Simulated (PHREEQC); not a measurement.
Acid rinse or clean: an equilibrium model

Make-up at 90 °C: 0.006 mol/kgw HBr and 7.5e-05 mol/kgw AlCl3. Closed to the air; pH follows from the charge balance.

The numbers come from PHREEQC with the ion-association model, wateq4f.dat.

**Question.** Give the saturation index SI = log(IAP/K) of Boehmite (AlOOH), Gibbsite (Al(OH)3), Al(OH)3(a) (Al(OH)3), before anything precipitates. Which could form?

**Answer.** Boehmite -2.60; Gibbsite -2.83; Al(OH)3(a) -5.03. All of them are undersaturated. (pH 2.26.)

At this temperature some constants are extrapolated from 25 °C, and those without enthalpy data are left unchanged.

A positive SI says that a solid can form, not how fast.
